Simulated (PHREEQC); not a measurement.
Metal-bearing waste water: speciation

A solution holds 0.0087 mol/kgw Al2(SO4)3, 8.5e-05 mol/kgw CaCl2, 0.009 mol/kgw NaHCO3 and 0.12 mol/kgw NaCl, at 20 °C. Closed to the air; pH follows from the charge balance.

The numbers come from PHREEQC with the ion-association model, wateq4f.dat.

**Question.** Give the saturation index SI = log(IAP/K) of Basaluminite (Al4(OH)10SO4), Gypsum (CaSO4:2H2O), Halite (NaCl), Boehmite (AlOOH), before anything precipitates. Which could form?

**Answer.** Basaluminite +16.48; Gypsum -2.45; Halite -3.65; Boehmite +4.20. Supersaturated: Basaluminite, Boehmite. (pH 5.49.)
